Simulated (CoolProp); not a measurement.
The fluid at 293.15 K and 1.65 MPa (liquid) is heated at constant pressure to 361.3 K. The same conditions are run with several fluids, on thermodynamics alone (safety and materials aside).

Computed with CoolProp (reference Helmholtz-energy equation of state of each fluid (sulfur dioxide: Gao 2016; R1234yf: Lemmon 2022; n-pentane: Thol 2019; R407C: Lemmon 2003; R236EA: Rui 2013)). Blends and air are pseudo-pure fits.

Rank sulfur dioxide, R1234yf, n-pentane, R407C, R236EA by heat (kJ/kg), highest first.

sulfur dioxide (387), R407C (249), R1234yf (205), n-pentane (167), R236EA (90.0)

```
fluid           final phase  final density (kg/m³)
--------------  -----------  ---------------------
sulfur dioxide          gas                   41.6
R1234yf                 gas                   79.7
n-pentane            liquid                    555
R407C                   gas                   55.1
R236EA               liquid                   1190
```
